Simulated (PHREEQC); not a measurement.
Model water analysis in mmol/kgw, 20 °C, pH 7.86, pe 1.3: Na 0.0183; K 0.0162; Ca 0.0834; Mg 1.63; Cl 0.534; S(6) 0.47; Alkalinity (meq/kgw) 2.08; Fe(2) 0.0382; Mn(2) 0.000978; Ba 0.00898.

Valence states are taken as typed.

The numbers come from PHREEQC with the ion-association model, wateq4f.dat.

This is a speciation only: nothing precipitates in the calculation.

Q: Order these Fe species by the share of Fe that they hold, largest first: FeOH+, FeSO4, FeCO3, Fe+2, FeHCO3+.

A: Fe+2 (77 %), FeHCO3+ (12 %), FeCO3 (7.8 %), FeSO4 (2.7 %), FeOH+ (0.97 %)

Q: Order these Ba species by the share of Ba that they hold, largest first: BaCO3, BaHCO3+, Ba+2, BaSO4.

A: Ba+2 (89 %), BaSO4 (9.6 %), BaHCO3+ (1.1 %), BaCO3 (0.17 %)

The pH is 7.86 and the ionic strength 0.00541 mol/kgw. Examples of supersaturated solids here: Barite, Siderite. Others may be too.
